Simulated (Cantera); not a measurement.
What does this Cantera script print?

```python
import numpy as np
import cantera as ct

gas_names = """
    HCL H2O CL
""".split()
cond_names = """
    CsOH(a) CsOH(b) CsOH(c) CsOH(L) Cs(cr) Cs(L)
""".split()


def load(file, names, dense=False):
    # The tables refer to 1 bar. Condensed volumes are neglected.
    table = {s.name: s for s in ct.Species.list_from_file(file)}
    out = []
    for n in names:
        d = dict(table[n].input_data)
        d["thermo"] = dict(d["thermo"], **{"reference-pressure": 1e5})
        if dense:
            d["equation-of-state"] = {"model": "constant-volume", "density": "1e6 g/cm^3"}
        out.append(ct.Species.from_dict(d))
    return out


species = {s.name: s for s in load("nasa_gas.yaml", gas_names) + load("nasa_condensed.yaml", cond_names)}
# Each term lists the table entries of one substance; the one whose range holds T is used.
reactions = {
    'HCl(g) + CsOH = H2O(g) + Cs + Cl(g)':
        [(-1, ['HCL']), (-1, ['CsOH(a)', 'CsOH(b)', 'CsOH(c)', 'CsOH(L)']), (1, ['H2O']), (1, ['Cs(cr)', 'Cs(L)']), (1, ['CL'])],
}


def pick(names, T):
    return next(species[n] for n in names if species[n].thermo.min_temp <= T <= species[n].thermo.max_temp)


results = []
for label, terms in reactions.items():
    print(label)
    print("     T/K   dH/kJ  dS/(J/K)   dG/kJ   log10 K")
    for T in [300, 900, 950, 1000, 1050, 1100, 1150, 1200, 1250]:
        used = [(nu, pick(names, T)) for nu, names in terms]
        dH = sum(nu * s.thermo.h(T) for nu, s in used) / 1e6
        dS = sum(nu * s.thermo.s(T) for nu, s in used) / 1e3
        dG = dH - T * dS / 1e3
        logK = -dG * 1e6 / (ct.gas_constant * T * np.log(10))
        results.append((label, T, dH, dS, dG, logK, [s.name for _, s in used]))
        print(f"{T:8g} {dH:8.1f} {dS:8.1f} {dG:8.1f} {logK:8.2f}")
```

It prints:

```
HCl(g) + CsOH = H2O(g) + Cs + Cl(g)
     T/K   dH/kJ  dS/(J/K)   dG/kJ   log10 K
     300    388.5    153.5    342.4   -59.62
     900    366.7    116.5    261.8   -15.20
     950    365.6    115.4    256.0   -14.08
    1000    364.6    114.3    250.3   -13.07
    1050    363.6    113.4    244.6   -12.17
    1100    362.7    112.5    239.0   -11.35
    1150    361.9    111.7    233.3   -10.60
    1200    361.0    111.1    227.8    -9.91
    1250    360.3    110.4    222.2    -9.29
```

Standard-state values (1 bar) from the NASA 1993 polynomials, evaluated with Cantera. Condensed species are held in their standard states even where they would react or evaporate.
